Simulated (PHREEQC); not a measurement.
PHREEQC input (ion-association model, phreeqc.dat):

```
SOLUTION 1
  temp 85
  units mol/kgw
  pH 7 charge
  Cl 0.038
  N(-3) 0.17
  K 0.028
END
```

Output (species under 1e-10 mol/kgw left out):

```
Initial solution 1.

-----------------------------Solution composition------------------------------

	Elements           Molality       Moles

	Cl                3.800e-02   3.800e-02
	K                 2.800e-02   2.800e-02
	N(-3)             1.700e-01   1.700e-01

----------------------------Description of solution----------------------------

                                       pH  =   9.011      Charge balance
                                       pe  =   4.000
    Specific Conductance (µS/cm,  85°C)  = 13494
                        Density (g/cm³)  =   0.96911
                               Volume (L)  =   1.03740
                        Activity of water  =   0.996
                 Ionic strength (mol/kgw)  =   3.840e-02
                       Mass of water (kg)  =   1.000e+00
                 Total alkalinity (eq/kg)  =   1.600e-01
                       Temperature (°C)  =  85.00
                  Electrical balance (eq)  =  -2.099e-12
 Percent error, 100*(Cat-|An|)/(Cat+|An|)  =  -0.00
                               Iterations  =   8
                                  Total H  = 1.115332e+02
                                  Total O  = 5.550662e+01

----------------------------Distribution of species----------------------------

                                               Log       Log       Log    mole V
   Species          Molality    Activity  Molality  Activity     Gamma  cm³/mol

   OH-             4.043e-04   3.272e-04    -3.393    -3.485    -0.092     -4.60
   H+              1.148e-09   9.747e-10    -8.940    -9.011    -0.071      0.00
   H2O             5.551e+01   9.960e-01     1.744    -0.002     0.000     18.60
Cl            3.800e-02
   Cl-             3.800e-02   3.084e-02    -1.420    -1.511    -0.091     17.38
K             2.800e-02
   K+              2.800e-02   2.269e-02    -1.553    -1.644    -0.091     10.18
N(-3)         1.700e-01
   NH3             1.596e-01   1.610e-01    -0.797    -0.793     0.004     24.17
   NH4+            1.040e-02   8.319e-03    -1.983    -2.080    -0.097     17.97

------------------------------Saturation indices-------------------------------

  Phase               SI** log IAP   log K(358 K,   1 atm)

  H2(g)           -26.27    -29.39   -3.12  H2
  H2O(g)           -0.25     -0.00    0.25  H2O
  NH3(g)           -1.59     -0.79    0.79  NH3
  O2(g)           -14.38    -17.49   -3.11  O2
  Sylvite          -4.30     -3.15    1.15  KCl

**For a gas, SI = log10(fugacity). Fugacity = pressure * phi / 1 atm.
  For ideal gases, phi = 1.
```

This is a speciation only: nothing precipitates in the calculation. Away from 25 °C the constants follow the database's enthalpies or fits; those with neither stay at their 25 °C values. Rows of some solids may be left out of the saturation table. The pe isn't typed and stays at its default of 4, so the indices of metals, sulfur and redox gases mean little. Solids whose constants lack an enthalpy keep their 25 °C log K in the table.
